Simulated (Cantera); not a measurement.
What does this Cantera script print?

```python
import numpy as np
import cantera as ct

gas_names = """
    K
""".split()
cond_names = """
    K2S(1) K2S(2) K2S(3) K2S(L) S(cr1) S(cr2) S(L)
""".split()


# ... load() reads the species with a 1 bar reference pressure and builds the phases ...
species = {s.name: s for s in load("nasa_gas.yaml", gas_names) + load("nasa_condensed.yaml", cond_names)}
# Each term lists the table entries of one substance; the one whose range holds T is used.
reactions = {
    'K2S = S + 2 K(g)':
        [(-1, ['K2S(1)', 'K2S(2)', 'K2S(3)', 'K2S(L)']), (1, ['S(cr1)', 'S(cr2)', 'S(L)']), (2, ['K'])],
}


def pick(names, T):
    return next(species[n] for n in names if species[n].thermo.min_temp <= T <= species[n].thermo.max_temp)


results = []
for label, terms in reactions.items():
    print(label)
    print("     T/K   dH/kJ  dS/(J/K)   dG/kJ   log10 K")
    for T in [698, 773, 848, 923, 998, 1073]:
        used = [(nu, pick(names, T)) for nu, names in terms]
        dH = sum(nu * s.thermo.h(T) for nu, s in used) / 1e6
        dS = sum(nu * s.thermo.s(T) for nu, s in used) / 1e3
        dG = dH - T * dS / 1e3
        logK = -dG * 1e6 / (ct.gas_constant * T * np.log(10))
        results.append((label, T, dH, dS, dG, logK, [s.name for _, s in used]))
        print(f"{T:8g} {dH:8.1f} {dS:8.1f} {dG:8.1f} {logK:8.2f}")
```

Output:

```
K2S = S + 2 K(g)
     T/K   dH/kJ  dS/(J/K)   dG/kJ   log10 K
     698    554.9    239.2    387.9   -29.03
     773    554.0    238.0    370.0   -25.01
     848    552.9    236.6    352.3   -21.70
     923    550.9    234.4    334.6   -18.93
     998    546.7    230.0    317.1   -16.60
    1073    538.9    222.5    300.2   -14.61
```

Source: NASA polynomial tables (part measured, part estimated), evaluated in Cantera. Condensed species are held in their standard states even where they would react or evaporate.
